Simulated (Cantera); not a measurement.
Cantera run:

```python
import numpy as np
import cantera as ct

gas_names = """
    N NO NO2 NO3 N2 N2O O O2 O3 Ti TiO TiO2
""".split()
cond_names = """
    Ti(a) Ti(b) Ti(L) TiN(s) TiN(L) TiO(a) TiO(b) TiO(L) TiO2(ru) TiO2(L) Ti2O3(a) Ti2O3(b) Ti2O3(L)
    Ti3O5(a) Ti3O5(b) Ti3O5(L) Ti4O7(s) Ti4O7(L)
""".split()


# ... load() reads the species with a 1 bar reference pressure and builds the phases ...
atoms = {
    'TiN': {'Ti': 1, 'N': 1},
    'O2': {'O': 2},
}
top_T = {}  # K; cautious upper limits of use, not melting points


# ... equilibrate(T, P, feed) seeds the gas with the atoms and calls Mixture.equilibrate('TP', solver="vcs", rtol=1e-11, max_steps=5000) ...
results = []
feed = {'TiN': 1, 'O2': 1.9}  # mol
T = 1973  # K
P = 280  # Pa
mix = equilibrate(T, P, feed)
results.append((T, P, feed, dict(zip(mix.species_names, mix.species_moles))))
print(gas.report(threshold=1e-05))
for i in range(1, mix.n_phases):
    print(f"{mix.phase(i).name:16s} {mix.phase_moles(i):12.5e} mol")
```

Result:

```
       temperature   1973 K
          pressure   280 Pa
           density   0.00051979 kg/m^3
  mean mol. weight   30.453 kg/kmol
   phase of matter   gas

                          1 kg             1 kmol
                     ---------------   ---------------
          enthalpy        1.9589e+06        5.9653e+07  J
   internal energy        1.4202e+06        4.3249e+07  J
           entropy             10405        3.1686e+05  J/K
    Gibbs function        -1.857e+07        -5.655e+08  J
 heat capacity c_p            1214.9             36999  J/K
 heat capacity c_v            941.92             28684  J/K

                      mass frac. Y      mole frac. X     chem. pot. / RT
                     ---------------   ---------------   ---------------
                NO         0.0081107         0.0082315           -34.436
                N2            0.3234           0.35155           -33.818
                 O         0.0042806         0.0081478           -17.526
                O2           0.66408           0.63202           -35.053
              TiO2        0.00012276        4.6808e-05           -72.198
     [   +7 minor]        2.1085e-06        1.3999e-06

Ti(L)             0.00000e+00 mol
TiN(s)            0.00000e+00 mol
TiO(b)            0.00000e+00 mol
TiO2(ru)          9.99934e-01 mol
Ti2O3(b)          0.00000e+00 mol
Ti3O5(b)          0.00000e+00 mol
Ti4O7(L)          0.00000e+00 mol
```

Method: chemical equilibrium by Gibbs-energy minimisation in Cantera with the NASA 1993 tables (ideal gas, pure condensed phases).
